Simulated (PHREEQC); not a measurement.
PHREEQC input (ion-association model, phreeqc.dat):

```
SOLUTION 1
  temp 14
  units mol/kgw
  pH 7 charge
  P 0.23
  K 0.230037
  B 0.008
  Na 0.004
  Cl 3.7e-05
END
```

Output (species under 1e-10 mol/kgw left out):

```
Initial solution 1.

-----------------------------Solution composition------------------------------

	Elements           Molality       Moles

	B                 8.000e-03   8.000e-03
	Cl                3.700e-05   3.700e-05
	K                 2.300e-01   2.300e-01
	Na                4.000e-03   4.000e-03
	P                 2.300e-01   2.300e-01

----------------------------Description of solution----------------------------

                                       pH  =   5.041      Charge balance
                                       pe  =   4.000
    Specific Conductance (µS/cm,  14°C)  = 14581
                        Density (g/cm³)  =   1.02081
                               Volume (L)  =   1.01085
                        Activity of water  =   0.992
                 Ionic strength (mol/kgw)  =   2.373e-01
                       Mass of water (kg)  =   1.000e+00
                 Total alkalinity (eq/kg)  =   4.000e-03
                       Temperature (°C)  =  14.00
                  Electrical balance (eq)  =  -7.405e-15
 Percent error, 100*(Cat-|An|)/(Cat+|An|)  =  -0.00
                               Iterations  =  10
                                  Total H  = 1.114924e+02
                                  Total O  = 5.645022e+01

----------------------------Distribution of species----------------------------

                                               Log       Log       Log    mole V
   Species          Molality    Activity  Molality  Activity     Gamma  cm³/mol

   H+              1.146e-05   9.096e-06    -4.941    -5.041    -0.100      0.00
   OH-             6.520e-10   4.545e-10    -9.186    -9.342    -0.157     -4.05
   H2O             5.551e+01   9.920e-01     1.744    -0.003     0.000     18.03
B             8.000e-03
   H3BO3           7.999e-03   8.449e-03    -2.097    -2.073     0.024     38.26
   H2BO3-          5.832e-07   4.339e-07    -6.234    -6.363    -0.128     (0)
Cl            3.700e-05
   Cl-             3.700e-05   2.616e-05    -4.432    -4.582    -0.151     18.01
K             2.300e-01
   K+              2.296e-01   1.614e-01    -0.639    -0.792    -0.153      8.95
   KHPO4-          4.545e-04   3.360e-04    -3.342    -3.474    -0.131     39.62
Na            4.000e-03
   Na+             3.992e-03   2.969e-03    -2.399    -2.527    -0.128     -1.52
   NaHPO4-         8.364e-06   6.183e-06    -5.078    -5.209    -0.131     48.15
P             2.300e-01
   H2PO4-          2.256e-01   1.668e-01    -0.647    -0.778    -0.131     34.06
   HPO4-2          3.733e-03   1.068e-03    -2.428    -2.971    -0.544      8.52
   KHPO4-          4.545e-04   3.360e-04    -3.342    -3.474    -0.131     39.62
   H3PO4           1.846e-04   1.949e-04    -3.734    -3.710     0.024     46.70
   NaHPO4-         8.364e-06   6.183e-06    -5.078    -5.209    -0.131     48.15
   PO4-3           9.255e-10   4.212e-11    -9.034   -10.375    -1.342    -19.05

------------------------------Saturation indices-------------------------------

  Phase               SI** log IAP   log K(287 K,   1 atm)

  H2(g)           -18.11    -21.18   -3.07  H2
  H2O(g)           -1.80     -0.00    1.80  H2O
  Halite           -8.67     -7.11    1.56  NaCl
  O2(g)           -50.90    -53.71   -2.80  O2
  Sylvite          -6.22     -5.37    0.84  KCl

**For a gas, SI = log10(fugacity). Fugacity = pressure * phi / 1 atm.
  For ideal gases, phi = 1.
```

Precipitation was switched off in this run. Complexes and solids missing from the database can't appear. At this temperature some constants are extrapolated from 25 °C, and those without enthalpy data are left unchanged. Rows of some solids may be left out of the saturation table. The pe isn't typed and stays at its default of 4, so the indices of metals, sulfur and redox gases mean little. Solids whose constants lack an enthalpy keep their 25 °C log K in the table.
